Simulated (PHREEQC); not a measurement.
Part of a PHREEQC output (ion-association model, phreeqc.dat) (species under 1e-09 mol/kgw left out):

```
Initial solution 1.

-----------------------------Solution composition------------------------------

	Elements           Molality       Moles

	F                 4.262e-02   4.262e-02
	N(-3)             1.340e-03   1.340e-03
	S(6)              5.600e-02   5.600e-02
	Si                6.700e-04   6.700e-04
	Tma               1.600e-03   1.600e-03

----------------------------Description of solution----------------------------

                                       pH  =   1.202      Charge balance
                                       pe  =   4.000
    Specific Conductance (µS/cm,  25°C)  = 26125
                        Density (g/cm³)  =   1.02301
                               Volume (L)  =   0.98386
                        Activity of water  =   0.997
                 Ionic strength (mol/kgw)  =   9.954e-02
                       Mass of water (kg)  =   1.000e+00
                 Total alkalinity (eq/kg)  =  -1.517e-01
                       Temperature (°C)  =  25.00
                           Pressure (atm)  = 500.00
                  Electrical balance (eq)  =  -2.123e-13
 Percent error, 100*(Cat-|An|)/(Cat+|An|)  =  -0.00
                               Iterations  =  12
                                  Total H  = 1.111668e+02
                                  Total O  = 5.573022e+01

----------------------------Distribution of species----------------------------

                                               Log       Log       Log    mole V
   Species          Molality    Activity  Molality  Activity     Gamma  cm³/mol

   H+              7.566e-02   6.274e-02    -1.121    -1.202    -0.081      0.00
   H2O             5.551e+01   9.970e-01     1.744    -0.001     0.000     17.68
F             4.262e-02
   HF              3.773e-02   3.861e-02    -1.423    -1.413     0.010     13.36
   F-              7.008e-04   5.373e-04    -3.154    -3.270    -0.115      0.14
   SiF6-2          6.700e-04   2.581e-04    -3.174    -3.588    -0.414     42.11
   HF2-            8.435e-05   6.629e-05    -4.074    -4.179    -0.105     22.47
N(-3)         1.340e-03
   NH4+            1.235e-03   9.261e-04    -2.908    -3.033    -0.125     18.92
   NH4SO4-         1.054e-04   8.282e-05    -3.977    -4.082    -0.105     38.09
S(6)          5.600e-02
   HSO4-           3.552e-02   2.792e-02    -1.450    -1.554    -0.105     39.59
   SO4-2           2.037e-02   7.777e-03    -1.691    -2.109    -0.418     13.59
   NH4SO4-         1.054e-04   8.282e-05    -3.977    -4.082    -0.105     38.09
Si            6.700e-04
   SiF6-2          6.700e-04   2.581e-04    -3.174    -3.588    -0.414     42.11
   H4SiO4          1.482e-09   1.516e-09    -8.829    -8.819     0.010     52.68
Tma           1.600e-03
   Tma+            1.600e-03   1.239e-03    -2.796    -2.907    -0.111     (0)

------------------------------Saturation indices-------------------------------

  Phase               SI** log IAP   log K(298 K, 500 atm)

  Chalcedony       -5.32     -8.82   -3.50  SiO2
  H2(g)           -10.45    -13.81   -3.35  H2
  H2O(g)           -1.35     -0.00    1.35  H2O
  NH3(g)          -12.70    -11.13    1.57  NH3
  O2(g)           -62.07    -65.22   -3.16  O2
  Quartz           -4.88     -8.82   -3.93  SiO2
  SiO2(a)          -5.95     -8.82   -2.87  SiO2

**For a gas, SI = log10(fugacity). Fugacity = pressure * phi / 1 atm.
  For ideal gases, phi = 1.
```

### Question
What share of the S does its main species hold, and what mean charge does dissolved S carry?

### Answer
HSO4- holds 63 % of the S; over all its species the charge per S is -1.36.

No solid was allowed to form. Species that the database lacks are ignored. Under pressure, the constants of complexes without a molar volume in the database are unreliable. (CH3)4N+ isn't in the database: it is added as a free cation with an ion size of 4 Å. SiF6-2 is the database's only silicon fluoride. Rows of some solids may be left out of the saturation table. The pe isn't typed and stays at its default of 4, so the indices of metals, sulfur and redox gases mean little. Solids without a molar volume get a wrong pressure term in the table.
